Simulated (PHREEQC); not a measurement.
Buffer

A solution holds 0.11 mol/kgw KHCO3, 0.00088 mol/kgw K2HPO4 and 0.00053 mol/kgw NaCl, at 25 °C. Closed to the air; pH follows from the charge balance.

Equilibrium calculation in PHREEQC: ion-association model, phreeqc.dat.

```yaml
pH: 8.12
ionic_strength: 0.114 mol/kgw
specific_conductance: 11000 µS/cm
density: 1.004 g/cm³
total_alkalinity: 111 meq/kg
```

```json
[
 {"species": "K+", "molality": "0.112", "activity": "0.0843", "log γ": "-0.122"},
 {"species": "HCO3-", "molality": "0.107", "activity": "0.0836", "log γ": "-0.108"},
 {"species": "CO3-2", "molality": "0.00141", "activity": "0.000524", "log γ": "-0.431"},
 {"species": "CO2", "molality": "0.00138", "activity": "0.00141", "log γ": "0.011"},
 {"species": "HPO4-2", "molality": "0.000777", "activity": "0.000280", "log γ": "-0.444"},
 {"species": "Cl-", "molality": "0.000530", "activity": "0.000401", "log γ": "-0.121"},
 {"species": "Na+", "molality": "0.000507", "activity": "0.000394", "log γ": "-0.109"},
 {"species": "KHPO4-", "molality": "5.89e-5", "activity": "4.60e-5", "log γ": "-0.108"},
 {"species": "H2PO4-", "molality": "4.33e-5", "activity": "3.38e-5", "log γ": "-0.108"},
 {"species": "NaHCO3", "molality": "1.80e-5", "activity": "1.85e-5", "log γ": "0.011"},
 {"species": "NaCO3-", "molality": "4.96e-6", "activity": "3.84e-6", "log γ": "-0.111"},
 {"species": "OH-", "molality": "1.79e-6", "activity": "1.35e-6", "log γ": "-0.124"}
]
```

This is a speciation only: nothing precipitates in the calculation. Species that the database lacks are ignored.
